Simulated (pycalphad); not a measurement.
An equivalent pycalphad script:

```python
from pycalphad import Database, equilibrium, calculate, variables as v
import numpy as np
db = Database('COST507.tdb')
comps = ['SI', 'ZR', 'VA']
phases = ['BCC_A2', 'DIAMOND_A4', 'HCP_A3', 'LIQUID', 'OMEGA', 'SI2ZR', 'SI2ZR3', 'SI3ZR5', 'SI4ZR5', 'SIZR', 'SIZR2', 'SIZR3']
eq = equilibrium(db, comps, phases, {v.X('ZR'): 0.66, v.T: np.arange(2800, 499, -100), v.P: 101325, v.N: 1}, output=['HM', 'SM'])
```

All values are pycalphad results on the COST 507 light-alloy database (1999) (1 atm), not direct measurements. The database dates from 1999; later assessments differ in places, in temperatures and in the compounds included. Phase fractions are per mole of atoms. Kinetics are ignored, which matters at the lower temperatures.

Results at three of the temperatures:

```
T = 2300.00 K, P = 101325 Pa, N = 1 mol of atoms
G = -210113 J/mol, H = -2027 J/mol, S = 90.47 J/(mol K)  (SER reference)
chemical potentials (J/mol): Si -246121, Zr -191563
phase             fraction      x(Si)      x(Zr)
SI3ZR5              0.7576     0.3750     0.6250
LIQUID              0.2424     0.2306     0.7694
```

```
T = 600.00 K, P = 101325 Pa, N = 1 mol of atoms
G = -96805 J/mol, H = -70755 J/mol, S = 43.42 J/(mol K)  (SER reference)
chemical potentials (J/mol): Si -185684, Zr -51018
phase             fraction      x(Si)      x(Zr)
SIZR2               0.9000     0.3333     0.6667
SI2ZR3              0.1000     0.4000     0.6000
```

```
T = 500.00 K, P = 101325 Pa, N = 1 mol of atoms
G = -92691 J/mol, H = -73320 J/mol, S = 38.74 J/(mol K)  (SER reference)
chemical potentials (J/mol): Si -185603, Zr -44827
phase             fraction      x(Si)      x(Zr)
SIZR2               0.9000     0.3333     0.6667
SI2ZR3              0.1000     0.4000     0.6000
```

Changes of the phase set, refined by bisection:

| T (K) | phases above | phases below |
|---|---|---|
| 2472.3 | LIQUID | LIQUID + SI2ZR3 |
| 2455.4 | LIQUID + SI2ZR3 | LIQUID + SI3ZR5 |
| 2200 ± 1 | LIQUID + SI3ZR5 | SI3ZR5 + SIZR2 |
| 2025.1 | SI3ZR5 + SIZR2 | SI2ZR3 + SIZR2 |

Database names, with the compositions (at.%) that they take in these runs: SI3ZR5: Zr 62 Si 38; SIZR2: Zr 67 Si 33; SI2ZR3: Zr 60 Si 40.
